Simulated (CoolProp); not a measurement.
CHF3 (R23) at 293.15 K and 0.834 MPa is compressed adiabatically to 2.63 MPa with isentropic efficiency 0.9. Each further row changes one setting.

Values from CoolProp's reference Helmholtz-energy equation of state, Penoncello 2003.

```tsv
case	work (kJ/kg)	final temperature (K)	final density (kg/m³)
as stated	44.7	362.0	68.3
efficiency 1	40.3	357.2	69.7
efficiency 0.65	62.0	380.3	63.7
```
